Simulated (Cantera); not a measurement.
Charge: 1 mol Si₂H₆, a varied amount of N₂O, 130 mol N₂, held at 100 Torr.

Equilibrium computed with Cantera from the NASA thermochemical tables; the gas is ideal and each condensed phase is pure. Candidate condensed phases: H₂O, Si, SiO₂, Si₂N₂O, Si₃N₄; 35 gas species. The feed counts by its element totals alone. Mutual solubility and eutectic melting of coexisting phases are not modelled. The tables hold silica as quartz up to 1696 K and as liquid above; real silica turns to tridymite and cristobalite and melts near 1996 K. Rates play no part.

What condenses at these points (T in °C, n(N₂O) in mol): (1525, 1.5); (725, 2.6); (1725, 0.28); (1625, 5); (1425, 4.4); (1125, 3.2); (525, 5); (1625, 2)?


```json
[
 {"T (°C)": "1525", "n(N₂O) in mol": "1.5", "condensed phases": "Si₂N₂O", "Si condensed (%)": "50.0"},
 {"T (°C)": "725", "n(N₂O) in mol": "2.6", "condensed phases": "SiO₂ + Si₂N₂O", "Si condensed (%)": "100.0"},
 {"T (°C)": "1725", "n(N₂O) in mol": "0.28", "condensed phases": "Si", "Si condensed (%)": "83.0"},
 {"T (°C)": "1625", "n(N₂O) in mol": "5", "condensed phases": "SiO₂", "Si condensed (%)": "98.7"},
 {"T (°C)": "1425", "n(N₂O) in mol": "4.4", "condensed phases": "SiO₂", "Si condensed (%)": "99.9"},
 {"T (°C)": "1125", "n(N₂O) in mol": "3.2", "condensed phases": "SiO₂ + Si₂N₂O", "Si condensed (%)": "100.0"},
 {"T (°C)": "525", "n(N₂O) in mol": "5", "condensed phases": "SiO₂", "Si condensed (%)": "100.0"},
 {"T (°C)": "1625", "n(N₂O) in mol": "2", "condensed phases": "gas only", "Si condensed (%)": "0.0"}
]
```
